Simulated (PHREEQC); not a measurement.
## Buffer

Make-up at 20 °C: 0.23 mol NaH2PO4, 0.02 mol Na2B4O7 and 0.078 mol KCl per kg of water. Closed to the air; pH follows from the charge balance.

Computed with PHREEQC (ion-association model with the Debye-Hückel limiting law, phreeqc.dat).

Question: Give the saturation index SI = log(IAP/K) of Halite (NaCl), Sylvite (KCl), before anything precipitates. Which could form?

Answer: Halite -3.87; Sylvite -3.72. All of them are undersaturated. (pH 5.58.)
